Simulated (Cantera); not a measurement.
What does this Cantera script print?

```python
import numpy as np
import cantera as ct

gas_names = """
    F FO FO2 F2 F2O FS2F,fluorodisu H HF HOF HO2 HSO3F H2 H2F2 H2O H2O2 H2S H2SO4 H3F3 H4F4 H5F5 H6F6
    H7F7 O OH O2 O3 S SF SF2 SF3 SF4 SF5 SF6 SH SO SOF2 SO2 SO2F2 SO3 S2 S2F2,thiothiony S2O S8
""".split()
cond_names = """
    H2O(s) H2O(L) H2SO4(L) S(cr1) S(cr2) S(L)
""".split()


# ... load() reads the species with a 1 bar reference pressure and builds the phases ...
atoms = {
    'SF6': {'S': 1, 'F': 6},
    'SO2': {'S': 1, 'O': 2},
    'H2': {'H': 2},
    'H2O': {'H': 2, 'O': 1},
}
top_T = {}  # K; cautious upper limits of use, not melting points


# ... equilibrate(T, P, feed) seeds the gas with the atoms and calls Mixture.equilibrate('TP', solver="vcs", rtol=1e-11, max_steps=5000) ...
results = []
feed = {'SF6': 1, 'SO2': 0.37, 'H2': 4, 'H2O': 3.7}  # mol
T = 3100  # K
P = 840000  # Pa
mix = equilibrate(T, P, feed)
results.append((T, P, feed, dict(zip(mix.species_names, mix.species_moles))))
x = sorted(zip(gas.X, gas.species_names), reverse=True)
print(f"T = {T:g} K  P = {P:g} Pa  gas = {mix.phase_moles(0):.4g} mol")
print("   x: " + "  ".join(f"{s} {v:.3e}" for v, s in x if v > 0.001))
print("   condensed (mol): " + ("  ".join(f"{mix.phase(i).name} {mix.phase_moles(i):.4g}"
      for i in range(1, mix.n_phases) if mix.phase_moles(i) > 1e-12) or "none"))
```

It prints:

```
T = 3100 K  P = 840000 Pa  gas = 12.23 mol
   x: HF 4.898e-01  H2O 2.174e-01  H2 1.393e-01  SO2 4.270e-02  SO 4.069e-02  H 2.738e-02  OH 1.528e-02  SH 8.651e-03  S 7.863e-03  S2 4.606e-03  H2S 2.353e-03  O 1.819e-03  O2 1.117e-03
   condensed (mol): none
```

Cantera equilibrium calculation (NASA polynomials, part measured and part estimated; ideal gas, pure solids and liquids).
